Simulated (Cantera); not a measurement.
A closed system holds: 1 mol acetone, 1.6 mol O2, at 0.0100 bar.

These are equilibrium values from Cantera (NASA tables, ideal gas, pure condensed phases), not measurements of a reactor. Candidate condensed phases: C, C6H6, C7H8, C8H18, H2O; 110 gas species. The feed counts by its element totals alone. The numbers say what is thermodynamically allowed, not how fast it happens. All values below are at 2502 °C.

Base state: CO 0.375, H 0.305, H2 0.166, H2O 0.0611, O 0.0357, OH 0.0308, CO2 0.0200, O2 0.00527 (mole fractions); condensed: gas only.

Problem. What changes in the equilibrium state with this change: acetone replaced by n-butane?

Solution. 
```csv
species,before,after
H,0.305,0.396
CO,0.375,0.312
H2,0.166,0.279
CO2,0.0200,1.86e-9
O,0.0357,4.00e-9
OH,0.0308,4.48e-9
H2O,0.0611,1.15e-8
C2H2 (acetylene),<1e-9,0.00857
O2,0.00527,<1e-9
"C(graphite), mol",0,0.506
```
